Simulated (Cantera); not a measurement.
A perfectly stirred reactor is fed with CH₄ : O₂ : N₂ = 1 : 2.35 : 28.2 (molar parts), at 7500 Torr; it is adiabatic with a 675 K inlet, and is followed from long to short residence time, starting on the burning branch (τ in s: 0.024, 0.012, 0.0062, 0.0031, 0.0016, 0.00078, 0.00039, 0.0002, 9.8e-05, 4.9e-05, 2.5e-05, 1.2e-05).

Cantera simulation using GRI-Mech 3.0 (53 species, 325 reactions); the numbers are that mechanism's predictions, not measurements.

Q: What does this change do: O2 2.35 to 3.7 parts?

A: 
```csv
quantity,before,after
state,not burning at any residence time tried,not reached
x(CH₄) at τ = 24.0 ms,0.0317,0.000351
x(O₂) at τ = 24.0 ms,0.0745,0.0538
x(C₂H) at τ = 24.0 ms,<1e-12,2.06e-12
x(CH₂O) at τ = 24.0 ms,<1e-12,3.69e-5
x(H₂O₂) at τ = 24.0 ms,<1e-12,8.30e-7
x(CH₄) at τ = 0.390 ms,0.0317,0.0304
x(O₂) at τ = 0.390 ms,0.0745,0.112
x(C₂H) at τ = 0.390 ms,<1e-12,<1e-12
x(CH₂O) at τ = 0.390 ms,<1e-12,<1e-12
x(H₂O₂) at τ = 0.390 ms,<1e-12,<1e-12
"blow-out, bracketed by the residence times tried",not reached,"burning at 12.0 ms, out at 6.20 ms"
```
